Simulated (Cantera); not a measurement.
Source: NASA polynomial tables (part measured, part estimated), evaluated in Cantera. Values are per mole of reaction as written; species without (g) are pure solids or liquids, kept so even where they would boil at 1 bar.

Between 300 and 600 K, where is each reaction favourable under standard conditions?
- 6 NiS ⇌ Ni3S2 + Ni3S4


- 6 NiS ⇌ Ni3S2 + Ni3S4: ΔG° is 9 kJ at 300 K and 8 kJ at 600 K; it stays positive (K < 1). ΔH° is 12 kJ and ΔS° 7 J/K at 600 K.
